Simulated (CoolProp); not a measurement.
The fluid at 361.58 K and 0.846 MPa is throttled through a valve to 0.228 MPa with no heat exchange. The same conditions are run with several fluids, on thermodynamics alone (safety and materials aside).

The numbers come from the reference Helmholtz-energy equation of state of each fluid (dry air: Lemmon 2000; carbonyl sulfide: Lemmon 2006; CF3OCH3 (HFE-143m): Akasaka 2012; R404A: Lemmon 2003; hydrogen chloride: Thol 2018) in CoolProp. Blends and air are pseudo-pure fits.

Task: Rank dry air, carbonyl sulfide, CF3OCH3 (HFE-143m), R404A, hydrogen chloride by temperature change (K), highest first.

Result: dry air (-0.9), R404A (-6.1), hydrogen chloride (-6.4), carbonyl sulfide (-8.1), CF3OCH3 (HFE-143m) (-8.4)

```json
[
 {"fluid": "dry air", "final density (kg/m³)": "2.20"},
 {"fluid": "carbonyl sulfide", "final density (kg/m³)": "4.73"},
 {"fluid": "CF3OCH3 (HFE-143m)", "final density (kg/m³)": "8.01"},
 {"fluid": "R404A", "final density (kg/m³)": "7.68"},
 {"fluid": "hydrogen chloride", "final density (kg/m³)": "2.84"}
]
```
